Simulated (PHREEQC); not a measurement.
# Polishing slurry liquid: an equilibrium model

A solution holds 0.087 mol KOH, 0.00014 mol H4SiO4 and 0.001 mol H3BO3 per kg of water, at 20 °C. Closed to the air; pH follows from the charge balance.

All values are PHREEQC results (ion-association model, phreeqc.dat), not measurements.

Q: Give the saturation index SI = log(IAP/K) of Quartz (SiO2), SiO2(a) (SiO2), Chalcedony (SiO2), before anything precipitates. Which could form?

A: Quartz -3.26; SiO2(a) -4.57; Chalcedony -3.71. All of them are undersaturated. (pH 12.99.)
